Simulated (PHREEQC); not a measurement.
## Buffer (model solution)

Make-up at 25 °C: 36 mmol/kgw KH2PO4, 0.14 mmol/kgw Na2CO3 and 42 mmol/kgw KCl. Closed to the air; pH follows from the charge balance.

Computed with PHREEQC (ion-association model, phreeqc.dat).

Each row changes one thing in this solution. Precipitation was switched off in this run.

```
case                                             pH  ionic strength (mol/kgw)  CO2 (mol/kgw)  HCO3- (mol/kgw)  SI of Sylvite (KCl)  SI of Halite (NaCl)
---------------------------------------------  ----  ------------------------  -------------  ---------------  -------------------  -------------------
as made                                        4.87                    0.0786       0.000134          5.64e-6                -3.60                -6.70
temperature from 25 to 30 °C                   4.86                    0.0786       0.000134          5.84e-6                -3.62                -6.71
KH2PO4 from 0.036 to 0.054 mol/kgw             4.74                    0.0967       0.000136          4.30e-6                -3.52                -6.72
KH2PO4 left out                                9.86                    0.0423              …          8.87e-5                -3.82                -6.66
KCl from 0.042 to 0.021 mol/kgw                   …                    0.0576       0.000134          5.89e-6                -4.01                -6.98
Na2CO3 from 0.00014 to 0.00021 mol/kgw         5.00                    0.0788       0.000199          1.12e-5                -3.60                    …
temperature from 25 to 45 °C                   4.84                    0.0786       0.000134          6.09e-6                -3.70                -6.73
KH2PO4 replaced by KHSO4 at the same molality  1.76                     0.115       0.000140          4.67e-9                -3.65                -6.74
KCl from 0.042 to 0.0042 mol/kgw                  …                    0.0408       0.000134          6.15e-6                -4.84                -7.66
```

Question: Complete the blanks.

Answer: 
- KH2PO4 left out, CO2 (mol/kgw): 2.29e-8
- KCl from 0.042 to 0.021 mol/kgw, pH: 4.90
- Na2CO3 from 0.00014 to 0.00021 mol/kgw, SI of Halite (NaCl): -6.53
- KCl from 0.042 to 0.0042 mol/kgw, pH: 4.93

At this temperature some constants are extrapolated from 25 °C, and those without enthalpy data are left unchanged.
